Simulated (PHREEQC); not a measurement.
0.028 g of hydrous ferric oxide (600 m²/g; 0.2 weak and 0.005 strong sites per Fe, Dzombak-Morel constants, diffuse double layer) in 1 kg of water with 0.01 mol/kgw of an inert sodium salt and 3.4e-05 mol CdCl2, at 25 °C; the pH is set by adding NaOH or the inert anion's acid. Oxygen alone is held at its pressure in air (log pO2 = -0.68). The system is closed to CO2. No solid was allowed to form.

Model: ion-association model, wateq4f.dat, run in PHREEQC.

| pH | Cd sorbed (%) | surface charge σ (C/m²) | surface potential ψ (mV) |
|---|---|---|---|
| 3 | 0.0 | 0.325 | 203 |
| 3.75 | 0.0 | ___ | 191 |
| 4.5 | 0.0 | 0.160 | 170 |
| 5.25 | ___ | ___ | 142 |
| 6 | ___ | 0.050 | 111 |
| 6.75 | 5.4 | ___ | ___ |
| 7.5 | ___ | 0.012 | 45 |
| 8.25 | 55.3 | 0.008 | 31 |
| 9 | 80.1 | 0.005 | 19 |

Question: Fill in the missing entries.

Answer: 
- 3.75, surface charge σ (C/m²): 0.246
- 5.25, Cd sorbed (%): 0.1
- 5.25, surface charge σ (C/m²): 0.094
- 6, Cd sorbed (%): 1.9
- 6.75, surface charge σ (C/m²): 0.025
- 6.75, surface potential ψ (mV): 76
- 7.5, Cd sorbed (%): 20.0

The oxide is taken as insoluble; below pH 4 it would dissolve.
